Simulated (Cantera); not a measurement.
Input: 1 mol C2H2, 0.043 mol O2, 3.5 mol N2, equilibrated at 31.0 Pa.

Equilibrium computed with Cantera from the NASA thermochemical tables; the gas is ideal and each condensed phase is pure. Candidate condensed phases: C, C6H6, C7H8, C8H18, H2O; 136 gas species. The numbers say what is thermodynamically allowed, not how fast it happens.

### Question
Which condensed phases are stable at each of these points (T (K)): 998, 1198, 1398, 1598, 1798, 1998, 2198, 2398, 2598, 2798, 2998?

### Answer
| T (K) | condensed phases | C condensed (%) |
|---|---|---|
| 998 | C(graphite) | 95.7 |
| 1198 | C(graphite) | 95.7 |
| 1398 | C(graphite) | 95.7 |
| 1598 | C(graphite) | 95.5 |
| 1798 | C(graphite) | 95.1 |
| 1998 | C(graphite) | 94.3 |
| 2198 | C(graphite) | 93.0 |
| 2398 | C(graphite) | 91.3 |
| 2598 | C(graphite) | 82.6 |
| 2798 | gas only | 0.0 |
| 2998 | gas only | 0.0 |

From 998 K to 2598 K the condensed part is C(graphite). From 2798 K to 2998 K nothing is condensed.
